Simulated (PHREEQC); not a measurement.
Synthetic water in mg/L, 13 °C, pH 4.09, pe 12.3:

```
constituent  mg/L
-----------  ----
Na           1990
K             234
Ca            351
Mg            296
Cl           1280
S(6) as SO4  4740
Zn           17.4
```

Valence states are taken as typed.

The numbers come from PHREEQC with the ion-association model, phreeqc.dat.

Give the saturation index SI = log(IAP/K) of Sylvite (KCl), Gypsum (CaSO4:2H2O), before anything precipitates. Which could form?

Sylvite -4.79; Gypsum -0.08. All of them are undersaturated. (pH 4.09.)

At this temperature some constants are extrapolated from 25 °C, and those without enthalpy data are left unchanged.
